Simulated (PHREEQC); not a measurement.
PHREEQC input (ion-association model, phreeqc.dat):

```
SOLUTION 1
  temp 20
  units mmol/kgw
  pH 7 charge
  N(-3) 13
  Si 5.5
  K 11
END
```

Output:

```
Initial solution 1.

-----------------------------Solution composition------------------------------

	Elements           Molality       Moles

	K                 1.100e-02   1.100e-02
	N(-3)             1.300e-02   1.300e-02
	Si                5.500e-03   5.500e-03

----------------------------Description of solution----------------------------

                                       pH  =  11.846      Charge balance
                                       pe  =   4.000
    Specific Conductance (µS/cm,  20°C)  = 1547
                        Density (g/cm³)  =   0.99893
                               Volume (L)  =   1.00234
                        Activity of water  =   0.999
                 Ionic strength (mol/kgw)  =   1.129e-02
                       Mass of water (kg)  =   1.000e+00
                 Total alkalinity (eq/kg)  =   2.400e-02
                       Temperature (°C)  =  20.00
                  Electrical balance (eq)  =   6.083e-14
 Percent error, 100*(Cat-|An|)/(Cat+|An|)  =   0.00
                               Iterations  =   9
                                  Total H  = 1.110732e+02
                                  Total O  = 5.553358e+01

----------------------------Distribution of species----------------------------

                                               Log       Log       Log    mole V
   Species          Molality    Activity  Molality  Activity     Gamma  cm³/mol

   OH-             5.364e-03   4.804e-03    -2.271    -2.318    -0.048     -4.25
   H+              1.565e-12   1.424e-12   -11.806   -11.846    -0.041      0.00
   H2O             5.551e+01   9.994e-01     1.744    -0.000     0.000     18.05
H(0)          3.013e-35
   H2              1.507e-35   1.511e-35   -34.822   -34.821     0.001     28.61
K             1.100e-02
   K+              1.100e-02   9.855e-03    -1.959    -2.006    -0.048      8.90
N(-3)         1.300e-02
   NH3             1.295e-02   1.298e-02    -1.888    -1.887     0.001     24.19
   NH4+            5.208e-05   4.647e-05    -4.283    -4.333    -0.049     17.85
O(0)          8.317e-25
   O2              4.159e-25   4.169e-25   -24.381   -24.380     0.001     29.98
Si            5.500e-03
   H3SiO4-         5.204e-03   4.669e-03    -2.284    -2.331    -0.047     27.90
   H2SiO4-2        2.419e-04   1.594e-04    -3.616    -3.797    -0.181     (0)
   H4SiO4          5.383e-05   5.397e-05    -4.269    -4.268     0.001     52.53

------------------------------Saturation indices-------------------------------

  Phase               SI** log IAP   log K(293 K,   1 atm)

  Chalcedony       -0.66     -4.27   -3.61  SiO2
  H2(g)           -31.73    -34.82   -3.09  H2
  H2O(g)           -1.63     -0.00    1.63  H2O
  NH3(g)           -3.79     -1.89    1.90  NH3
  O2(g)           -21.53    -24.38   -2.85  O2
  Quartz           -0.21     -4.27   -4.06  SiO2
  SiO2(a)          -1.51     -4.27   -2.75  SiO2

**For a gas, SI = log10(fugacity). Fugacity = pressure * phi / 1 atm.
  For ideal gases, phi = 1.
```

No solid was allowed to form. Species that the database lacks are ignored. Rows of some solids may be left out of the saturation table. The pe isn't typed and stays at its default of 4, so the indices of metals, sulfur and redox gases mean little. The printed conductance leaves out ions that have no diffusion coefficient in the database.
